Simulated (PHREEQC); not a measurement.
0.47 mol of Pyrite (FeS2) reacts with 1 kg of water holding 0.022 mol/kgw NaCl and 0.032 mol/kgw CaCl2 at 25 °C by the database's rate law, with log area 1.6 (m² per mol), exponents 0.67, 0.5 (O2) and -0.11 (H+). Oxygen is held at 0.21 atm. No CO2 enters from the air. Nothing may precipitate in this run.

Equilibrium calculation in PHREEQC: ion-association model, phreeqc.dat.

```
time (s)    pH  dissolved Fe (mol/kgw)  dissolved S (mol/kgw)
--------  ----  ----------------------  ---------------------
625000    2.61                 0.00250                0.00500
1250000   2.41                 0.00473                0.00946
1880000   2.29                 0.00687                 0.0137
2500000   2.21                 0.00894                 0.0179
3120000   2.14                  0.0110                 0.0219
3750000   2.09                  0.0130                 0.0259
4380000   2.04                  0.0149                 0.0299
5000000      ?                  0.0169                 0.0337
5620000      ?                  0.0188                 0.0375
6250000   1.94                  0.0207                 0.0413
6880000   1.91                  0.0225                 0.0451
7500000   1.89                  0.0244                 0.0488
8120000   1.87                  0.0262                 0.0524
8750000      ?                  0.0280                 0.0561
9380000   1.83                  0.0298                 0.0597
1.00e7    1.81                  0.0316                 0.0633
```

**Question.** Fill in the missing entries.

**Answer.** 
- 5000000, pH: 2.00
- 5620000, pH: 1.97
- 8750000, pH: 1.85

Along this series the solution becomes supersaturated in solids that the run did not let form, among them Gypsum. Complexes and solids missing from the database can't appear.
